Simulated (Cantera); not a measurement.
Input (Python, Cantera) and output of one run.

```python
import numpy as np
import cantera as ct

gas_names = """
    CO TiO CO2 O2
""".split()
cond_names = """
    Ti2O3(a) Ti2O3(b) Ti2O3(L) C(gr) TiO(a) TiO(b) TiO(L) TiO2(ru) TiO2(L) Ti4O7(s) Ti4O7(L)
""".split()


# ... load() reads the species with a 1 bar reference pressure and builds the phases ...
species = {s.name: s for s in load("nasa_gas.yaml", gas_names) + load("nasa_condensed.yaml", cond_names)}
# Each term lists the table entries of one substance; the one whose range holds T is used.
reactions = {
    'Ti2O3 + C = CO(g) + 2 TiO(g)':
        [(-1, ['Ti2O3(a)', 'Ti2O3(b)', 'Ti2O3(L)']), (-1, ['C(gr)']), (1, ['CO']), (2, ['TiO'])],
    '2 TiO + CO2(g) = 2 TiO2 + C':
        [(-2, ['TiO(a)', 'TiO(b)', 'TiO(L)']), (-1, ['CO2']), (2, ['TiO2(ru)', 'TiO2(L)']), (1, ['C(gr)'])],
    '2 Ti4O7 = O2(g) + 4 Ti2O3':
        [(-2, ['Ti4O7(s)', 'Ti4O7(L)']), (1, ['O2']), (4, ['Ti2O3(a)', 'Ti2O3(b)', 'Ti2O3(L)'])],
}


def pick(names, T):
    return next(species[n] for n in names if species[n].thermo.min_temp <= T <= species[n].thermo.max_temp)


results = []
for label, terms in reactions.items():
    print(label)
    print("     T/K   dH/kJ  dS/(J/K)   dG/kJ   log10 K")
    for T in [300, 673, 823, 973, 1123, 1273, 1423, 1573, 1723, 1873, 2023, 2173]:
        used = [(nu, pick(names, T)) for nu, names in terms]
        dH = sum(nu * s.thermo.h(T) for nu, s in used) / 1e6
        dS = sum(nu * s.thermo.s(T) for nu, s in used) / 1e3
        dG = dH - T * dS / 1e3
        logK = -dG * 1e6 / (ct.gas_constant * T * np.log(10))
        results.append((label, T, dH, dS, dG, logK, [s.name for _, s in used]))
        print(f"{T:8g} {dH:8.1f} {dS:8.1f} {dG:8.1f} {logK:8.2f}")
```

Result:

```
Ti2O3 + C = CO(g) + 2 TiO(g)
     T/K   dH/kJ  dS/(J/K)   dG/kJ   log10 K
     300   1519.1    581.3   1344.7  -234.13
     673   1503.0    548.9   1133.6   -87.98
     823   1494.7    537.8   1052.1   -66.77
     973   1486.0    528.1    972.2   -52.19
    1123   1477.1    519.6    893.6   -41.56
    1273   1467.9    511.9    816.3   -33.49
    1423   1458.6    505.0    740.0   -27.16
    1573   1449.2    498.7    664.7   -22.07
    1723   1439.7    492.9    590.4   -17.90
    1873   1430.0    487.6    516.8   -14.41
    2023   1420.3    482.6    444.1   -11.47
    2173   1305.8    428.4    374.9    -9.01
2 TiO + CO2(g) = 2 TiO2 + C
     T/K   dH/kJ  dS/(J/K)   dG/kJ   log10 K
     300   -410.7   -177.0   -357.6    62.26
     673   -408.2   -171.9   -292.5    22.70
     823   -407.4   -170.8   -266.8    16.93
     973   -407.1   -170.5   -241.2    12.95
    1123   -407.5   -170.9   -215.6    10.03
    1273   -416.9   -178.4   -189.9     7.79
    1423   -418.7   -179.6   -163.0     5.98
    1573   -421.1   -181.2   -136.0     4.52
    1723   -424.2   -183.1   -108.7     3.29
    1873   -428.0   -185.3    -81.0     2.26
    2023   -432.6   -187.6    -53.1     1.37
    2173   -382.2   -166.1    -21.4     0.51
2 Ti4O7 = O2(g) + 4 Ti2O3
     T/K   dH/kJ  dS/(J/K)   dG/kJ   log10 K
     300    725.9    117.8    690.5  -120.23
     673    741.2    148.3    641.4   -49.78
     823    746.4    155.2    618.6   -39.26
     973    751.1    160.6    594.9   -31.94
    1123    755.6    164.8    570.5   -26.54
    1273    759.7    168.2    545.5   -22.38
    1423    763.4    171.0    520.1   -19.09
    1573    766.9    173.3    494.2   -16.41
    1723    770.0    175.2    468.1   -14.19
    1873    772.8    176.8    441.7   -12.32
    2023    316.1    -57.4    432.1   -11.16
    2173    722.7    134.8    429.7   -10.33
```

Standard-state values (1 bar) from the NASA 1993 polynomials, evaluated with Cantera. TiO: taken at fixed stoichiometry. Condensed species are held in their standard states even where they would react or evaporate.
